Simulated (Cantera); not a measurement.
Source: NASA polynomial tables (part measured, part estimated), evaluated in Cantera. Values are per mole of reaction as written; species without (g) are pure solids or liquids, kept so even where they would boil at 1 bar. VN: taken at fixed stoichiometry.

V2O4 + 10 N(g) → 2 VN + 4 N2O(g)

```csv
T (K),ΔH° (kJ),ΔS° (J/K),ΔG° (kJ),log10 K,condensed phases
300,-3407.7,-682.5,-3202.9,557.66,"V2O4(s), VN(s)"
500,-3433.6,-752.8,-3057.3,319.38,"V2O4(s), VN(s)"
700,(withheld),(withheld),(withheld),(withheld),"V2O4(s), VN(s)"
900,-3457.1,-788.2,-2747.8,159.47,"V2O4(s), VN(s)"
1100,(withheld),(withheld),(withheld),(withheld),"V2O4(s), VN(s)"
1300,(withheld),(withheld),(withheld),(withheld),"V2O4(s), VN(s)"
1500,-3477.6,-806.0,-2268.6,79.00,"V2O4(s), VN(s)"
1700,(withheld),(withheld),(withheld),(withheld),"V2O4(s), VN(s)"
1900,-3600.9,-874.2,-1940.0,53.33,"V2O4(l), VN(s)"
2100,-3610.6,-879.0,-1764.6,43.89,"V2O4(l), VN(s)"
```

**Question.** What belongs in the gaps?

**Answer.** 
- 700, ΔH° (kJ): -3446.9
- 700, ΔS° (J/K): -775.2
- 700, ΔG° (kJ): -2904.2
- 700, log10 K: 216.71
- 1100, ΔH° (kJ): -3465.3
- 1100, ΔS° (J/K): -796.3
- 1100, ΔG° (kJ): -2589.3
- 1100, log10 K: 122.95
- 1300, ΔH° (kJ): -3472.0
- 1300, ΔS° (J/K): -802.0
- 1300, ΔG° (kJ): -2429.4
- 1300, log10 K: 97.61
- 1700, ΔH° (kJ): -3482.2
- 1700, ΔS° (J/K): -808.8
- 1700, ΔG° (kJ): -2107.1
- 1700, log10 K: 64.74
